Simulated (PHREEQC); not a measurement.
PHREEQC input (ion-association model, phreeqc.dat):

```
SOLUTION 1
  temp 20
  units mol/kgw
  pH 7 charge
  Cl 0.0114
  S(6) 0.0057
  Cu(2) 0.0057
END
```

Output (species under 1e-12 mol/kgw left out):

```
Initial solution 1.

-----------------------------Solution composition------------------------------

	Elements           Molality       Moles

	Cl                1.140e-02   1.140e-02
	Cu(2)             5.700e-03   5.700e-03
	S(6)              5.700e-03   5.700e-03

----------------------------Description of solution----------------------------

                                       pH  =   2.063      Charge balance
                                       pe  =   4.000
    Specific Conductance (µS/cm,  20°C)  = 4242
                        Density (g/cm³)  =   0.99933
                               Volume (L)  =   1.00200
                        Activity of water  =   0.999
                 Ionic strength (mol/kgw)  =   2.732e-02
                       Mass of water (kg)  =   1.000e+00
                 Total alkalinity (eq/kg)  =  -1.140e-02
                       Temperature (°C)  =  20.00
                  Electrical balance (eq)  =   8.309e-16
 Percent error, 100*(Cat-|An|)/(Cat+|An|)  =   0.00
                               Iterations  =   9
                                  Total H  = 1.110238e+02
                                  Total O  = 5.552902e+01

----------------------------Distribution of species----------------------------

                                               Log       Log       Log    mole V
   Species          Molality    Activity  Molality  Activity     Gamma  cm³/mol

   H+              9.846e-03   8.651e-03    -2.007    -2.063    -0.056      0.00
   H2O             5.551e+01   9.995e-01     1.744    -0.000     0.000     18.05
Cl            1.140e-02
   Cl-             1.134e-02   9.663e-03    -1.946    -2.015    -0.069     18.03
   CuCl+           6.277e-05   5.359e-05    -4.202    -4.271    -0.069      2.15
   CuCl2           2.615e-07   2.632e-07    -6.582    -6.580     0.003     24.79
   CuCl3-          9.659e-12   8.246e-12   -11.015   -11.084    -0.069     (0)
Cu(2)         5.700e-03
   Cu+2            4.726e-03   2.643e-03    -2.326    -2.578    -0.252    -26.22
   CuSO4           9.113e-04   9.171e-04    -3.040    -3.038     0.003     12.42
   CuCl+           6.277e-05   5.359e-05    -4.202    -4.271    -0.069      2.15
   CuCl2           2.615e-07   2.632e-07    -6.582    -6.580     0.003     24.79
   CuOH+           3.577e-09   3.054e-09    -8.446    -8.515    -0.069     (0)
   CuCl3-          9.659e-12   8.246e-12   -11.015   -11.084    -0.069     (0)
   Cu2(OH)2+2      4.590e-12   2.463e-12   -11.338   -11.609    -0.270     (0)
S(6)          5.700e-03
   SO4-2           3.234e-03   1.760e-03    -2.490    -2.754    -0.264     14.28
   HSO4-           1.554e-03   1.330e-03    -2.808    -2.876    -0.068     40.03
   CuSO4           9.113e-04   9.171e-04    -3.040    -3.038     0.003     12.42

------------------------------Saturation indices-------------------------------

  Phase               SI** log IAP   log K(293 K,   1 atm)

  H2(g)           -12.17    -15.25   -3.09  H2
  H2O(g)           -1.63     -0.00    1.63  H2O
  O2(g)           -60.66    -63.51   -2.85  O2

**For a gas, SI = log10(fugacity). Fugacity = pressure * phi / 1 atm.
  For ideal gases, phi = 1.
```

Precipitation was switched off in this run. Rows of some solids may be left out of the saturation table. The pe isn't typed and stays at its default of 4, so the indices of metals, sulfur and redox gases mean little.
